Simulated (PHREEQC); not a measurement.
# Phosphoric acid bath: speciation

A solution holds 0.11 mol NaH2PO4, 0.0006 mol H2SO4, 0.13 mol ZnSO4 and 0.0016 mol CO2 per kg of water, at 25 °C. Closed to the air; pH follows from the charge balance.

Equilibrium calculation in PHREEQC: ion-association model, wateq4f.dat.

Give the saturation index SI = log(IAP/K) of Goslarite (ZnSO4:7H2O), Mirabilite (Na2SO4:10H2O), Zn(OH)2-e (Zn(OH)2), ZnCO3:H2O (ZnCO3:H2O), before anything precipitates. Which could form?

Goslarite -1.74; Mirabilite -3.12; Zn(OH)2-e -5.30; ZnCO3:H2O -2.98. All of them are undersaturated. (pH 3.97.)

H3PO4, which wateq4f.dat lacks, is added to it with the constant of phreeqc.dat. The database has no phosphate complexes of Zn.
